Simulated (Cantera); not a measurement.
Feed: 1 mol Si₃N₄, a varied amount of H₂O, 88 mol N₂, equilibrated at 10.0 mbar.

Method: chemical equilibrium by Gibbs-energy minimisation in Cantera with the NASA 1993 tables (ideal gas, pure condensed phases). Candidate condensed phases: H₂O, Si, SiO₂, Si₂N₂O, Si₃N₄; 35 gas species. Mutual solubility and eutectic melting of coexisting phases are not modelled. The tables hold silica as quartz up to 1696 K and as liquid above; real silica turns to tridymite and cristobalite and melts near 1996 K. Kinetics and transport are ignored.

Stable condensed phases, one row left out:

```
T in K \ n(H₂O) in mol
         0.12 0.44 0.75  1.1  1.4  1.7    2  2.3  2.7    3
   2150     A    A    B    B    B    B    B    B    B    B
   2050     A    A    A    A    A    A    A    B    B    B
   1950     A    A    A    A    A    A    A    A    A    B
   1850     A    A    A    A    A    A    A    A    A    B
   1750     C    C    C    D    D    D    E    E    E    B
   1550     D    D    D    D    D    F    F    F    F    F
   1450     D    D    D    D    D    F    F    F    F    F
   1350     D    D    D    D    D    F    F    F    F    F
   1250     D    D    D    D    D    F    F    F    F    F
   1150     D    D    D    D    D    F    F    F    F    F
   1050     D    D    D    D    D    F    F    F    F    F
```

A: Si; B: gas only; C: Si₃N₄; D: Si₂N₂O + Si₃N₄; E: Si₂N₂O; F: SiO₂ + Si₂N₂O.

Q: Give the row for 1650 K.

A: 0.12: Si₂N₂O + Si₃N₄; 0.44: Si₂N₂O + Si₃N₄; 0.75: Si₂N₂O + Si₃N₄; 1.1: Si₂N₂O + Si₃N₄; 1.4: Si₂N₂O + Si₃N₄; 1.7: Si₂N₂O; 2: Si₂N₂O; 2.3: Si₂N₂O; 2.7: Si₂N₂O; 3: Si₂N₂O.
